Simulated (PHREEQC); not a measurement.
Part of a PHREEQC output (ion-association model, wateq4f.dat) (species under 1e-09 mol/kgw left out):

```
Initial solution 1.

-----------------------------Solution composition------------------------------

	Elements           Molality       Moles

	Al                4.200e-03   4.200e-03
	Cl                2.200e-02   2.200e-02
	Na                1.400e-01   1.400e-01
	S(6)              7.630e-02   7.630e-02

----------------------------Description of solution----------------------------

                                       pH  =   2.376      Charge balance
                                       pe  =   4.000
                        Activity of water  =   0.996
                 Ionic strength (mol/kgw)  =   1.844e-01
                       Mass of water (kg)  =   1.000e+00
                 Total alkalinity (eq/kg)  =  -2.200e-02
                       Temperature (°C)  =  60.00
                  Electrical balance (eq)  =   2.105e-11
 Percent error, 100*(Cat-|An|)/(Cat+|An|)  =   0.00
                               Iterations  =  12
                                  Total H  = 1.110344e+02
                                  Total O  = 5.581142e+01

----------------------------Distribution of species----------------------------

                                               Log       Log       Log    mole V
   Species          Molality    Activity  Molality  Activity     Gamma  cm³/mol

   H+              5.321e-03   4.205e-03    -2.274    -2.376    -0.102      0.00
   H2O             5.551e+01   9.960e-01     1.744    -0.002     0.000     18.32
Al            4.200e-03
   AlSO4+          2.692e-03   1.940e-03    -2.570    -2.712    -0.142     (0)
   Al(SO4)2-       1.229e-03   8.854e-04    -2.910    -3.053    -0.142     (0)
   Al+3            2.725e-04   3.274e-05    -3.565    -4.485    -0.920     (0)
   AlHSO4+2        3.891e-06   1.135e-06    -5.410    -5.945    -0.535     (0)
   AlOH+2          2.171e-06   6.436e-07    -5.663    -6.191    -0.528     (0)
   Al(OH)2+        1.947e-08   1.437e-08    -7.711    -7.843    -0.132     (0)
Cl            2.200e-02
   Cl-             2.200e-02   1.546e-02    -1.658    -1.811    -0.153     (0)
Na            1.400e-01
   Na+             1.301e-01   9.536e-02    -0.886    -1.021    -0.135     (0)
   NaSO4-          9.860e-03   7.275e-03    -2.006    -2.138    -0.132     (0)
S(6)          7.630e-02
   SO4-2           4.461e-02   1.248e-02    -1.351    -1.904    -0.553     (0)
   HSO4-           1.668e-02   1.202e-02    -1.778    -1.920    -0.142     (0)
   NaSO4-          9.860e-03   7.275e-03    -2.006    -2.138    -0.132     (0)
   AlSO4+          2.692e-03   1.940e-03    -2.570    -2.712    -0.142     (0)
   Al(SO4)2-       1.229e-03   8.854e-04    -2.910    -3.053    -0.142     (0)
   AlHSO4+2        3.891e-06   1.135e-06    -5.410    -5.945    -0.535     (0)

------------------------------Saturation indices-------------------------------

  Phase               SI** log IAP   log K(333 K,   1 atm)

  Al(OH)3(a)       -6.12      2.64    8.76  Al(OH)3
  Basaluminite    -18.80      3.90   22.70  Al4(OH)10SO4
  Boehmite         -3.77      2.64    6.41  AlOOH
  Diaspore         -2.34      2.64    4.98  AlOOH
  Gibbsite         -3.72      2.64    6.35  Al(OH)3
  H2(g)           -12.75    -16.04   -3.29  H2
  H2O(g)           -0.70     -0.00    0.70  H2O
  Halite           -4.48     -2.83    1.65  NaCl
  Jurbanite        -0.78     -4.01   -3.23  AlOHSO4
  Mirabilite       -4.31     -3.96    0.35  Na2SO4:10H2O
  O2(g)           -47.13    -50.20   -3.06  O2
  Thenardite       -3.72     -3.95   -0.22  Na2SO4

**For a gas, SI = log10(fugacity). Fugacity = pressure * phi / 1 atm.
  For ideal gases, phi = 1.
```

**Question.** What share of the S does its main species hold, and what mean charge does dissolved S carry?

**Answer.** SO4-2 holds 58 % of the S; over all its species the charge per S is -1.50.

No solid was allowed to form. Complexes and solids missing from the database can't appear. Constants without temperature data keep their 25 °C values here. Rows of some solids may be left out of the saturation table. The pe isn't typed and stays at its default of 4, so the indices of metals, sulfur and redox gases mean little. Solids whose constants lack an enthalpy keep their 25 °C log K in the table.
